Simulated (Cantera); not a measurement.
**Adiabatic ignition**

An adiabatic, constant-volume homogeneous reactor starts with C2H4 : O2 : N2 = 1 : 2.73 : 10.3 (molar parts), equivalence ratio 1.1, at 1000 K and 7500 Torr.

Detailed kinetics in Cantera: GRI-Mech 3.0 (53 species, 325 reactions). GRI-Mech 3.0 was tuned for natural gas; its chemistry of ethylene as a main component is partial and can be far from experiment. Above 3000 K some thermodynamic fits are extrapolated.

```
t (s)     T (K)  P (bar)  x C2H4     x O2      x H2    x NO2    x H2O2   x CH2CO    x N2O
--------  -----  -------  ------  -------  --------  -------  --------  --------  -------
7.00e-6    1000     10.0  0.0713    0.195  7.66e-12   <1e-12    <1e-12    <1e-12   <1e-12
1.59e-5    1000     10.0  0.0713    0.195  1.74e-11   <1e-12    <1e-12    <1e-12   <1e-12
3.63e-5    1000     10.0  0.0713    0.195  3.97e-11   <1e-12    <1e-12    <1e-12   <1e-12
8.25e-5    1000     10.0  0.0713    0.195  9.03e-11   <1e-12    <1e-12    <1e-12   <1e-12
0.000188   1000     10.0  0.0713    0.195  2.06e-10   <1e-12    <1e-12    <1e-12   <1e-12
0.000427   1000     10.0  0.0713    0.195  4.68e-10   <1e-12    <1e-12    <1e-12   <1e-12
0.000973   1000     10.0  0.0713    0.195   1.06e-9   <1e-12    <1e-12    <1e-12   <1e-12
0.00221    1000     10.0  0.0713    0.195   2.42e-9   <1e-12    <1e-12    <1e-12   <1e-12
0.00504    1000     10.0  0.0713    0.195   5.52e-9   <1e-12    <1e-12  1.39e-12   <1e-12
0.0115     1000     10.0  0.0713    0.195   1.26e-8   <1e-12    <1e-12  4.51e-12   <1e-12
0.0261     1000     10.0  0.0713    0.195   2.86e-8   <1e-12    <1e-12  2.39e-11   <1e-12
0.0594     1000     10.0  0.0713    0.195   6.51e-8   <1e-12  9.24e-12  7.12e-10   <1e-12
0.135      3094     32.4  <1e-12  0.00967    0.0126  7.14e-6   1.28e-6    <1e-12  3.28e-6
0.308      3094     32.4  <1e-12  0.00967    0.0126  7.14e-6   1.28e-6    <1e-12  3.28e-6
0.700      3094     32.4  <1e-12  0.00967    0.0126  7.14e-6   1.28e-6    <1e-12  3.28e-6
```
x: mole fraction; the columns are a selection and need not sum to one.

The time of steepest temperature rise is 77.9 ms, the temperature at 0.700 s is 3094 K and the equilibrium temperature is 3094 K. The x(C2H4) at 0.700 s comes out as <1e-12 (gas-phase equilibrium <1e-12). The x(O2) at 0.700 s is 0.00967 (gas-phase equilibrium 0.00967). The x(H2) at 0.700 s is 0.0126 (gas-phase equilibrium 0.0126).
